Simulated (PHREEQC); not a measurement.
Model water analysis in mmol/kgw, 21 °C, pH 8.74: Na 187; K 36.8; Ca 1.64; Mg 8.38; Cl 227; S(6) 8.02; Alkalinity (meq/kgw) 0.544; Ba 0.02; Si 0.206; Sr 0.421.

Valence states are taken as typed.

The numbers come from PHREEQC with the Pitzer model, pitzer.dat.

Precipitation was switched off in this run.

Problem. Order these C species by the share of C that they hold, largest first: HCO3-, CO2, CO3-2, MgCO3.

Solution. HCO3- (89 %), CO3-2 (7.8 %), MgCO3 (3.0 %), CO2 (0.27 %)

The pH is 8.74 and the ionic strength 0.263 mol/kgw. Saturation is exceeded, for instance for Barite, Magnesite (slow to form); the values hold only as long as no solid forms. Species that the database lacks are ignored.
